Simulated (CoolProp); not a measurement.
The fluid at 453.64 K and 9.53 MPa expands adiabatically to 4.29 MPa with isentropic efficiency 0.85. The same conditions are run with several fluids, on thermodynamics alone (safety and materials aside).

Model: reference Helmholtz-energy equation of state of each fluid (trans-2-butene: Lemmon 2005; R1123: Akasaka 2020; R143a: Lemmon and Jacobsen 2000; the fluoroketone C6F12O (FK-5-1-12): McLinden 2015; isobutane: Bücker 2006), in CoolProp.

Problem. Rank trans-2-butene, R1123, R143a, the fluoroketone C6F12O (FK-5-1-12), isobutane by work (kJ/kg), highest first.

Solution. R1123 (23.8), R143a (20.5), isobutane (16.5), trans-2-butene (12.9), the fluoroketone C6F12O (FK-5-1-12) (3.94)

| fluid | final temperature (K) | final phase | final density (kg/m³) |
|---|---|---|---|
| trans-2-butene | 431.8 | supercritical | 279 |
| R1123 | 410.2 | gas | 123 |
| R143a | 411.7 | supercritical | 140 |
| the fluoroketone C6F12O (FK-5-1-12) | 447.7 | supercritical | 1060 |
| isobutane | 421.4 | supercritical | 180 |
